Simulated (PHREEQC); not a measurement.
Part of a PHREEQC output (ion-association model, phreeqc.dat) (species under 1e-09 mol/kgw left out):

```
Initial solution 1.

-----------------------------Solution composition------------------------------

	Elements           Molality       Moles

	S(6)              2.190e-01   2.190e-01
	Zn                1.900e-02   1.900e-02

----------------------------Description of solution----------------------------

                                       pH  =   0.745      Charge balance
                                       pe  =   4.000
    Specific Conductance (µS/cm,  10°C)  = 48804
                        Density (g/cm³)  =   1.01519
                               Volume (L)  =   1.00738
                        Activity of water  =   0.992
                 Ionic strength (mol/kgw)  =   3.030e-01
                       Mass of water (kg)  =   1.000e+00
                 Total alkalinity (eq/kg)  =  -4.000e-01
                       Temperature (°C)  =  10.00
                  Electrical balance (eq)  =   2.823e-15
 Percent error, 100*(Cat-|An|)/(Cat+|An|)  =   0.00
                               Iterations  =  11
                                  Total H  = 1.114124e+02
                                  Total O  = 5.638222e+01

----------------------------Distribution of species----------------------------

                                               Log       Log       Log    mole V
   Species          Molality    Activity  Molality  Activity     Gamma  cm³/mol

   H+              2.287e-01   1.797e-01    -0.641    -0.745    -0.105      0.00
   H2O             5.551e+01   9.922e-01     1.744    -0.003     0.000     18.02
S(6)          2.190e-01
   HSO4-           1.713e-01   1.265e-01    -0.766    -0.898    -0.132     39.31
   SO4-2           3.824e-02   9.835e-03    -1.417    -2.007    -0.590     13.44
   ZnSO4           5.738e-03   6.153e-03    -2.241    -2.211     0.030     24.76
   Zn(SO4)2-2      1.865e-03   5.555e-04    -2.729    -3.255    -0.526    -24.14
Zn            1.900e-02
   Zn+2            1.140e-02   3.014e-03    -1.943    -2.521    -0.578    -23.37
   ZnSO4           5.738e-03   6.153e-03    -2.241    -2.211     0.030     24.76
   Zn(SO4)2-2      1.865e-03   5.555e-04    -2.729    -3.255    -0.526    -24.14

------------------------------Saturation indices-------------------------------

  Phase               SI** log IAP   log K(283 K,   1 atm)

  H2(g)            -9.52    -12.57   -3.05  H2
  H2O(g)           -1.91     -0.00    1.91  H2O
  O2(g)           -69.57    -72.34   -2.77  O2
  Zn(OH)2(e)      -12.54     -1.04   11.50  Zn(OH)2

**For a gas, SI = log10(fugacity). Fugacity = pressure * phi / 1 atm.
  For ideal gases, phi = 1.
```

Task: What share of the S does its main species hold, and what mean charge does dissolved S carry?

Result: HSO4- holds 78 % of the S; over all its species the charge per S is -1.15.

This is a speciation only: nothing precipitates in the calculation. Complexes and solids missing from the database can't appear. Constants without temperature data keep their 25 °C values here. Rows of some solids may be left out of the saturation table. The pe isn't typed and stays at its default of 4, so the indices of metals, sulfur and redox gases mean little. Solids whose constants lack an enthalpy keep their 25 °C log K in the table.
